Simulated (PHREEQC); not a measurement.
1.3 g of hydrous ferric oxide (600 m²/g; 0.2 weak and 0.005 strong sites per Fe, Dzombak-Morel constants, diffuse double layer) in 1 kg of water with 0.3 mol/kgw of an inert sodium salt and 1.8e-05 mol CdCl2 and 0.00018 mol NiCl2, at 25 °C; the pH is set by adding NaOH or the inert anion's acid. O2 is buffered at 0.21 atm. CO2 from the air is kept out. Precipitation was switched off in this run.

Base run: PHREEQC, ion-association model, wateq4f.dat. Each further column changes one thing. The table gives Cd sorbed (%).

```
pH      base  no electrostatic term (-no_edl)  background salt from 0.3 to 0.03 mol/kgw  oxide from 1.3 to 6.5 g/kgw  0.0015 mol/kgw CaCl2 added
-----  -----  -------------------------------  ----------------------------------------  ---------------------------  --------------------------
4        0.0                              0.0                                       0.0                          0.2                         0.0
5.33     7.2                             10.2                                       7.4                         28.7                         6.7
6       31.2                             38.7                                      31.1                         80.9                        29.5
6.67    58.8                             75.2                                      59.6                         98.1                        56.7
8       99.3                             99.5                                      99.5                        100.0                        98.9
9.33   100.0                             99.9                                     100.0                        100.0                        99.9
10     100.0                             99.9                                     100.0                        100.0                       100.0
10.67  100.0                             99.8                                     100.0                        100.0                        99.9
12     100.0                             96.0                                     100.0                        100.0                        99.0
```

In at least one series the solution becomes supersaturated in solids that the run did not let form, among them Ni(OH)2.
